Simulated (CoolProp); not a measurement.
A single-stage vapour-compression cycle with the fluid: evaporating at 220.15 K (dew point), condensing at 290.15 K (bubble point), superheat 10 K, subcooling 2 K, compressor efficiency 0.7, no pressure losses. The same conditions are run with several fluids, on thermodynamics alone (safety and materials aside).

Values from CoolProp's reference Helmholtz-energy equation of state of each fluid (hydrogen chloride: Thol 2018; R1234ze(E): Thol 2016; R142b: Lemmon 2006; R143a: Lemmon and Jacobsen 2000; R13: Platzer 1990). The equations of Platzer and Polt are older, rougher fits.

```csv
fluid,cooling COP,pressure ratio,discharge temperature (K),refrigerating effect (kJ/kg),volumetric capacity (kJ/m³)
hydrogen chloride,1.41,8.43,491.6,287,2750
R1234ze(E),1.61,22.3,334.1,134,141
R142b,1.70,23.4,356.6,171,101
R143a,1.55,13.3,342.9,142,494
R13,1.18,7.97,339.2,63.8,1420
```
